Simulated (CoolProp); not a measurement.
The fluid at 302.13 K and 0.0637 MPa flows at 21 m/s in a round tube of 2 mm bore and 45 µm roughness, fully developed (64/Re and Nu = 3.66 if laminar; Colebrook and Gnielinski if turbulent). The same conditions are run with several fluids, on thermodynamics alone (safety and materials aside).

Computed with CoolProp (reference Helmholtz-energy equation of state of each fluid (R123: Younglove 1994; normal hydrogen: Leachman 2009; R1234ze(E): Thol 2016; C2F6 (R116): Lemmon 2006; R134a: Tillner-Roth 1994)).

Problem. Rank R123, normal hydrogen, R1234ze(E), C2F6 (R116), R134a by Reynolds number, highest first.

Solution. R123 (15300), C2F6 (R116) (10300), R1234ze(E) (9840), R134a (9180), normal hydrogen (239)

```csv
fluid,Darcy friction factor,pressure drop (Pa/m),heat-transfer coefficient (W/(m² K)),mass flow (kg/h)
R123,0.0532,23400,419,0.946
normal hydrogen,0.268,1510,343,0.0121
R1234ze(E),0.0544,17600,395,0.697
C2F6 (R116),0.0542,21100,436,0.836
R134a,0.0546,15800,350,0.622
```

Transport values come from each fluid's own correlations; those of R1234ze(E), C2F6 (R116), R134a are estimates that may be off by 10 % or more.
